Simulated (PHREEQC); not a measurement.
Predominance of Ag at 10 °C: total Ag 0.001 mol/kgw, in an inert sodium salt; pH is set by adding NaOH or an inert acid, and the ionic strength runs from 0.10 to 0.23 mol/kgw over the map. No CO2 enters from the air. The second axis is pe, inside the stability field of water, with full redox equilibrium. Only these solids could form: Ag2O, AgMetal.  Each point names the form that holds most of the Ag.

The numbers come from PHREEQC with the ion-association model, wateq4f.dat.

Q: Which form predominates at each of these points? (1) pH 5, pe 14 (Eh 0.79 V); (2) pH 9, pe 0.5 (Eh 0.03 V); (3) pH 8, pe 6.5 (Eh 0.37 V); (4) pH 3, pe 15.5 (Eh 0.87 V).

A: (1) Ag+; (2) AgMetal (solid); (3) AgMetal (solid); (4) Ag+.

Phases and species missing from the database can't appear, and slow reactions may keep a real system off this map. Constants without temperature data keep their 25 °C values here.
